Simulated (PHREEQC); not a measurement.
0.019 mol of Pyrite (FeS2) reacts with 1 kg of water holding 0.00072 mol NaHCO3 at 25 °C by the database's rate law, with log area 0.9 (m² per mol), exponents 0.67, 0.5 (O2) and -0.11 (H+). Oxygen is held at 0.21 atm. CO2 from the air is kept out. Only these solids could form: Hematite.

Computed with PHREEQC (ion-association model, phreeqc.dat).

| time (s) | pH | dissolved Fe (mol/kgw) | dissolved S (mol/kgw) |
|---|---|---|---|
| 500000 | 6.76 | 0 | 9.87e-5 |
| 1000000 | 6.33 | 1.30e-14 | 0.000182 |
| 1500000 | 5.95 | 2.77e-14 | 0.000257 |
| 2000000 | 5.41 | 8.87e-14 | 0.000324 |
| 2500000 | 4.38 | 1.06e-12 | 0.000379 |
| 3000000 | 3.92 | 3.83e-12 | 0.000423 |
| 3500000 | 3.71 | 7.62e-12 | 0.000465 |
| 4000000 | 3.57 | 1.25e-11 | 0.000504 |
| 4500000 | 3.47 | 1.86e-11 | 0.000542 |
| 5000000 | 3.39 | 2.59e-11 | 0.000580 |
| 5500000 | 3.33 | 3.48e-11 | 0.000617 |
| 6000000 | 3.27 | 4.52e-11 | 0.000653 |
| 6500000 | 3.22 | 5.73e-11 | 0.000689 |
| 7000000 | 3.18 | 7.14e-11 | 0.000724 |
| 7500000 | 3.14 | 8.74e-11 | 0.000759 |
| 8000000 | 3.11 | 1.06e-10 | 0.000793 |

Hematite from the start (pH 6.76).

Complexes and solids missing from the database can't appear.
